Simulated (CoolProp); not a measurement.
The fluid at 293.15 K and 3.05 MPa flows at 13 m/s in a round tube of 2 mm bore and 15 µm roughness, fully developed (64/Re and Nu = 3.66 if laminar; Colebrook and Gnielinski if turbulent). The same conditions are run with several fluids, on thermodynamics alone (safety and materials aside).

Model: reference Helmholtz-energy equation of state of each fluid (sulfur hexafluoride: Guder 2009; n-decane: Lemmon 2006; R236EA: Rui 2013; n-dodecane: Lemmon 2004; R507A: Lemmon 2003), in CoolProp. Blends and air are pseudo-pure fits.

**Question.** Rank sulfur hexafluoride, n-decane, R236EA, n-dodecane, R507A by Reynolds number, highest first.

**Answer.** sulfur hexafluoride (270000), R507A (195000), R236EA (87300), n-decane (20100), n-dodecane (12600)

```json
[
 {"fluid": "sulfur hexafluoride", "Darcy friction factor": "0.0347", "pressure drop (Pa/m)": "2090000", "heat-transfer coefficient (W/(m² K))": "50700", "mass flow (kg/h)": "209"},
 {"fluid": "n-decane", "Darcy friction factor": "0.0377", "pressure drop (Pa/m)": "1170000", "heat-transfer coefficient (W/(m² K))": "16700", "mass flow (kg/h)": "108"},
 {"fluid": "R236EA", "Darcy friction factor": "0.0353", "pressure drop (Pa/m)": "2170000", "heat-transfer coefficient (W/(m² K))": "33200", "mass flow (kg/h)": "214"},
 {"fluid": "n-dodecane", "Darcy friction factor": "0.0394", "pressure drop (Pa/m)": "1250000", "heat-transfer coefficient (W/(m² K))": "12700", "mass flow (kg/h)": "110"},
 {"fluid": "R507A", "Darcy friction factor": "0.0348", "pressure drop (Pa/m)": "1610000", "heat-transfer coefficient (W/(m² K))": "46400", "mass flow (kg/h)": "160"}
]
```

Transport values come from each fluid's own correlations; those of R236EA are estimates that may be off by 10 % or more.
